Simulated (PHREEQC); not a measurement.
Model water analysis in mg/L, 25 °C, pH 6.97, pe 9.9:

```json
[
 {"constituent": "Na", "mg/L": "1.53"},
 {"constituent": "K", "mg/L": "1.09"},
 {"constituent": "Ca", "mg/L": "6.55"},
 {"constituent": "Mg", "mg/L": "1.14"},
 {"constituent": "Cl", "mg/L": "3.64"},
 {"constituent": "S(6) as SO4", "mg/L": "13.2"},
 {"constituent": "Alkalinity as HCO3", "mg/L": "9.16"},
 {"constituent": "Cu(2)", "mg/L": "0.00497"},
 {"constituent": "Ni", "mg/L": "0.0435"},
 {"constituent": "F", "mg/L": "0.00114"},
 {"constituent": "B", "mg/L": "0.000963"},
 {"constituent": "Br", "mg/L": "0.368"},
 {"constituent": "N(5) as NO3", "mg/L": "0.109"}
]
```

Valence states are taken as typed.

Computed with PHREEQC (ion-association model, wateq4f.dat).

Q: Give the saturation index SI = log(IAP/K) of Magnesite (MgCO3), Gypsum (CaSO4:2H2O), before anything precipitates. Which could form?

A: Magnesite -3.57; Gypsum -3.21. All of them are undersaturated. (pH 6.97.)

Real BF4- forms and hydrolyses slowly; the run takes it at equilibrium. The database's constant for dissolved Cu(OH)2 is higher than later reviews accept. The database's nickel carbonate constants are estimates that later reviews lower a good deal.
